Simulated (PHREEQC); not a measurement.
PHREEQC input (ion-association model, phreeqc.dat):

```
SOLUTION 1
  temp 20
  units mol/kgw
  pH 7 charge
  F 0.0158
  N(-3) 0.0029
  S(6) 0.00317
  Na 0.00054
END
```

Output (species under 1e-12 mol/kgw left out):

```
Initial solution 1.

-----------------------------Solution composition------------------------------

	Elements           Molality       Moles

	F                 1.580e-02   1.580e-02
	N(-3)             2.900e-03   2.900e-03
	Na                5.400e-04   5.400e-04
	S(6)              3.170e-03   3.170e-03

----------------------------Description of solution----------------------------

                                       pH  =   2.360      Charge balance
                                       pe  =   4.000
    Specific Conductance (µS/cm,  20°C)  = 2018
                        Density (g/cm³)  =   0.99862
                               Volume (L)  =   1.00207
                        Activity of water  =   1.000
                 Ionic strength (mol/kgw)  =   1.059e-02
                       Mass of water (kg)  =   1.000e+00
                 Total alkalinity (eq/kg)  =  -1.870e-02
                       Temperature (°C)  =  20.00
                  Electrical balance (eq)  =   5.633e-13
 Percent error, 100*(Cat-|An|)/(Cat+|An|)  =   0.00
                               Iterations  =   7
                                  Total H  = 1.110427e+02
                                  Total O  = 5.551890e+01

----------------------------Distribution of species----------------------------

                                               Log       Log       Log    mole V
   Species          Molality    Activity  Molality  Activity     Gamma  cm³/mol

   H+              4.783e-03   4.363e-03    -2.320    -2.360    -0.040      0.00
   OH-             1.746e-12   1.568e-12   -11.758   -11.805    -0.047     -4.25
   H2O             5.551e+01   9.995e-01     1.744    -0.000     0.000     18.05
F             1.580e-02
   HF              1.312e-02   1.315e-02    -1.882    -1.881     0.001     12.26
   F-              2.445e-03   2.197e-03    -2.612    -2.658    -0.047     -1.32
   HF2-            1.181e-04   1.063e-04    -3.928    -3.973    -0.046     21.87
   NaF             6.087e-07   6.102e-07    -6.216    -6.215     0.001      7.06
N(-3)         2.900e-03
   NH4+            2.841e-03   2.544e-03    -2.546    -2.594    -0.048     17.85
   NH4SO4-         5.855e-05   5.272e-05    -4.232    -4.278    -0.046     36.10
   NH3             2.314e-10   2.320e-10    -9.636    -9.635     0.001     24.19
Na            5.400e-04
   Na+             5.352e-04   4.827e-04    -3.271    -3.316    -0.045     -1.66
   NaSO4-          4.169e-06   3.768e-06    -5.380    -5.424    -0.044     14.47
   NaF             6.087e-07   6.102e-07    -6.216    -6.215     0.001      7.06
S(6)          3.170e-03
   SO4-2           2.426e-03   1.608e-03    -2.615    -2.794    -0.179     14.05
   HSO4-           6.810e-04   6.131e-04    -3.167    -3.212    -0.046     39.97
   NH4SO4-         5.855e-05   5.272e-05    -4.232    -4.278    -0.046     36.10
   NaSO4-          4.169e-06   3.768e-06    -5.380    -5.424    -0.044     14.47

------------------------------Saturation indices-------------------------------

  Phase               SI** log IAP   log K(293 K,   1 atm)

  H2(g)           -12.76    -15.85   -3.09  H2
  H2O(g)           -1.63     -0.00    1.63  H2O
  NH3(g)          -11.54     -9.63    1.90  NH3
  O2(g)           -59.47    -62.32   -2.85  O2

**For a gas, SI = log10(fugacity). Fugacity = pressure * phi / 1 atm.
  For ideal gases, phi = 1.
```

No solid was allowed to form. Rows of some solids may be left out of the saturation table. The pe isn't typed and stays at its default of 4, so the indices of metals, sulfur and redox gases mean little.
